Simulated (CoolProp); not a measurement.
A single-stage vapour-compression cycle with 1-butene: evaporating at 290.15 K (dew point), condensing at 346.15 K (bubble point), superheat 0 K, subcooling 0 K, compressor efficiency 0.85, no pressure losses. Each further row changes one setting.

Model: reference Helmholtz-energy equation of state, Lemmon 2005, in CoolProp. It is a short technical equation, of lower accuracy than the large ones.

| case | cooling COP | pressure ratio | discharge temperature (K) | refrigerating effect (kJ/kg) | volumetric capacity (kJ/m³) |
|---|---|---|---|---|---|
| as stated | 3.26 | 4.44 | 349.0 | 232 | 1350 |
| evaporating temperature 295.15 K | 3.73 | 3.79 | 348.3 | 239 | 1610 |
| condensing temperature 341.15 K | 3.72 | 3.97 | 344.1 | 246 | 1430 |
| subcooling 5 K | 3.44 | 4.44 | 349.0 | 246 | 1430 |
| superheat 10 K | 3.32 | 4.44 | 358.5 | 249 | 1380 |
| compressor efficiency 0.75 | 2.87 | 4.44 | 353.6 | 232 | 1350 |
